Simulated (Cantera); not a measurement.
A perfectly stirred reactor is fed with C2H6 : O2 : N2 = 1 : 3.18 : 18.8 (molar parts), at 0.345 atm; it is adiabatic with a 350 K inlet, and is followed from long to short residence time, starting on the burning branch (τ in s: 0.44, 0.15, 0.054, 0.019, 0.0065, 0.0023, 0.00078, 0.00027, 9.5e-05, 3.3e-05, 1.1e-05).

Model: GRI-Mech 3.0 (53 species, 325 reactions), integrated in Cantera.

Question: What does this change do: C2H6 1 to 0.71 parts?

Answer: 
```tsv
quantity	before	after
blow-out, bracketed by the residence times tried	burning at 2.30 ms, out at 0.780 ms	burning at 2.30 ms, out at 0.780 ms
x(C2H6) at τ = 0.440 s	5.86e-7	1.12e-6
x(O2) at τ = 0.440 s	0.000799	0.0303
x(NO) at τ = 0.440 s	0.000157	1.12e-5
x(CH2) at τ = 0.440 s	1.27e-7	2.42e-8
x(C2H2) at τ = 0.440 s	3.29e-6	1.17e-6
x(C2H6) at τ = 2.30 ms	4.10e-5	5.99e-5
x(O2) at τ = 2.30 ms	0.00784	0.0374
x(NO) at τ = 2.30 ms	5.31e-5	5.29e-6
x(CH2) at τ = 2.30 ms	3.45e-6	1.52e-6
x(C2H2) at τ = 2.30 ms	1.69e-5	2.32e-6
```
